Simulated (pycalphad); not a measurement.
# Invariant reactions of Mg-Y

Computed with pycalphad from the COST 507 light-alloy database (1999), at 1 atm. No gas phase is included, though pure Mg would boil below 1377 °C. The data set is of 1999 and partly superseded. Diffusion is slow at the low end, where real alloys seldom reach equilibrium.

| type | reaction on cooling | T (°C) | Y in phase 1 (wt.%) | Y in phase 2 (wt.%) | Y in phase 3 (wt.%) |
|---|---|---|---|---|---|
| peritectic | liquid + bcc → MGY_GAMMA | 940.2 | 76.1 | 78.1 | 83.9 |
| peritectic | liquid + MGY_GAMMA → MG2Y | 785.3 | 58.3 | 64.7 | 76.7 |
| eutectoid | bcc → MGY_GAMMA + hcp | 774.9 | 78.5 | 90.3 | 95.1 |
| peritectic | liquid + MG2Y → MG24Y5 | 616.2 | 38.5 | 41.6 | 64.7 |
| eutectic | liquid → hcp + MG24Y5 | 574.4 | 13.9 | 24.6 | 36.6 |

Phases 1 to 3 are ordered by rising Y content. The map covers 77 °C to 1377 °C; reactions that its mapper missed or could not classify are not listed.

Database names, with the compositions (at.%) that they take in these runs: MGY_GAMMA: Mg 50-53 Y 47-50; MG2Y: Mg 67 Y 33; MG24Y5: Mg 83-86 Y 14-17.
